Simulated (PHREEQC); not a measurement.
PHREEQC input (Pitzer model, pitzer.dat):

```
SOLUTION 1
  temp 36
  units mol/kgw
  pH 7 charge
  S(6) 0.01
  Na 0.120092
  B 0.000184
  Cl 0.11
END
```

Output (species under 1e-10 mol/kgw left out):

```
Initial solution 1.

-----------------------------Solution composition------------------------------

	Elements           Molality       Moles

	B                 1.840e-04   1.840e-04
	Cl                1.100e-01   1.100e-01
	Na                1.201e-01   1.201e-01
	S(6)              1.000e-02   1.000e-02

----------------------------Description of solution----------------------------

                                       pH  =   2.220      Charge balance
                                       pe  =   4.000
    Specific Conductance (µS/cm,  36°C)  = 18677
                        Density (g/cm³)  =   0.99908
                               Volume (L)  =   1.00857
                        Activity of water  =   0.996
                 Ionic strength (mol/kgw)  =   1.357e-01
                       Mass of water (kg)  =   1.000e+00
                 Total alkalinity (eq/kg)  =  -9.908e-03
                       Temperature (°C)  =  36.00
                  Electrical balance (eq)  =  -9.180e-14
 Percent error, 100*(Cat-|An|)/(Cat+|An|)  =  -0.00
                               Iterations  =  15
                         Gamma iterations  =   3
                      Osmotic coefficient  =   0.91764
                         Density of water  =   0.99368
                                  Total H  = 1.110229e+02
                                  Total O  = 5.554677e+01

----------------------------Distribution of species----------------------------

                                                    MacInnes  MacInnes
                                MacInnes       Log       Log       Log    mole V
   Species          Molality    Activity  Molality  Activity     Gamma  cm³/mol

   H+              7.743e-03   6.028e-03    -2.111    -2.220    -0.109      0.00
   H2O             5.551e+01   9.959e-01     1.744    -0.002     0.000     18.13
B             1.840e-04
   B(OH)3          1.840e-04   1.835e-04    -3.735    -3.736    -0.001     39.96
Cl            1.100e-01
   Cl-             1.100e-01   8.179e-02    -0.959    -1.087    -0.129     18.61
Na            1.201e-01
   Na+             1.201e-01   9.160e-02    -0.920    -1.038    -0.118     -0.55
S(6)          1.000e-02
   SO4-2           7.835e-03   2.071e-03    -2.106    -2.684    -0.578     17.00
   HSO4-           2.165e-03   1.624e-03    -2.665    -2.789    -0.125     41.20

------------------------------Saturation indices-------------------------------

  Phase               SI** log IAP   log K(309 K,   1 atm)

  Borax           -25.06    -12.59   12.46  Na2(B4O5(OH)4):8H2O
  Boric_acid,s     -3.71     -3.74   -0.03  B(OH)3
  H2O(g)           -1.23     -0.00    1.23  H2O
  Halite           -3.73     -2.13    1.60  NaCl
  Mirabilite       -3.97     -4.78   -0.81  Na2SO4:10H2O
  NaB5O8:5H2O     -23.39    -17.50    5.89  NaB5O8:5H2O
  NaBO2:4H2O      -12.13     -2.56    9.57  NaBO2:4H2O
  Thenardite       -4.41     -4.76   -0.35  Na2SO4

**For a gas, SI = log10(fugacity). Fugacity = pressure * phi / 1 atm.
  For ideal gases, phi = 1.
```

This is a speciation only: nothing precipitates in the calculation. Complexes and solids missing from the database can't appear. Away from 25 °C the constants follow the database's enthalpies or fits; those with neither stay at their 25 °C values. Rows of some solids may be left out of the saturation table. The pe isn't typed and stays at its default of 4, so the indices of metals, sulfur and redox gases mean little. Solids whose constants lack an enthalpy keep their 25 °C log K in the table.
